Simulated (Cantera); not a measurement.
Input: 1 mol Fe, a varied amount of H2O, 41 mol N2, equilibrated at 7.50 Torr.

Cantera equilibrium calculation (NASA polynomials, part measured and part estimated; ideal gas, pure solids and liquids). Candidate condensed phases: Fe, FeO, Fe(OH)2, Fe(OH)3, Fe2O3, Fe3O4, H2O; 27 gas species. Each liquid is taken as pure. Mutual solubility and eutectic melting of coexisting phases are not modelled. The tables' stoichiometric FeO is somewhat more stable than real wüstite, so its field is too wide. FeO: taken at fixed stoichiometry. Rates play no part.

Stable condensed phases, one row left out:

```
T in °C \ n(H2O) in mol
         0.13  0.2 0.29 0.43 0.64 0.95  1.4  2.1  3.1  4.6  6.8   10   15
   1552     A    A    A    A    A    A    B    B    B    B    B    B    B
   1477     A    A    A    A    A    A    B    B    B    B    B    B    B
   1327     A    A    A    A    A    A    A    B    B    B    B    B    B
   1252     A    A    A    A    A    A    A    B    B    B    B    B    B
   1177     A    A    A    A    A    A    B    B    B    B    B    B    B
   1102     A    A    A    A    A    A    B    B    B    B    B    B    B
   1027     A    A    A    A    A    A    B    B    B    B    B    B    B
    952     A    A    A    A    A    A    B    B    B    B    B    B    B
    877     A    A    A    A    A    A    B    B    B    B    B    B    B
    802     A    A    A    A    A    A    B    B    B    B    B    B    B
    727     A    A    A    A    A    A    B    B    B    B    B    B    C
```

A: Fe + FeO; B: FeO; C: FeO + Fe3O4.

Question: Give the row for 1402 °C.

Answer: 0.13: Fe + FeO; 0.2: Fe + FeO; 0.29: Fe + FeO; 0.43: Fe + FeO; 0.64: Fe + FeO; 0.95: Fe + FeO; 1.4: Fe + FeO; 2.1: FeO; 3.1: FeO; 4.6: FeO; 6.8: FeO; 10: FeO; 15: FeO.
